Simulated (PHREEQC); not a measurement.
A made-up water analysis in mmol/kgw, 25 °C, pH 2, pe 10.9: Na 3.23; K 1.07; Ca 2.72; Mg 0.0699; Cl 3.39; S(6) 13.2; F 0.01; Fe(3) 0.0023; Zn 0.177; Mn(2) 0.015; Li 0.0358; N(5) 0.0105.

Na is adjusted to close the charge balance.
Valence states are taken as typed.

The numbers come from PHREEQC with the ion-association model, wateq4f.dat.

### Question
Give the saturation index SI = log(IAP/K) of Goslarite (ZnSO4:7H2O), Hematite (Fe2O3), Mirabilite (Na2SO4:10H2O), Epsomite (MgSO4:7H2O), Fluorite (CaF2), Gypsum (CaSO4:2H2O), before anything precipitates. Which could form?

### Answer
Goslarite -4.66; Hematite +1.11; Mirabilite -5.81; Epsomite -4.87; Fluorite -4.82; Gypsum -0.83. Supersaturated: Hematite. (pH 2.00.)

Fluoro complexes past AlF4- and FeF3 are missing from the database.

A positive SI says that a solid can form, not how fast.
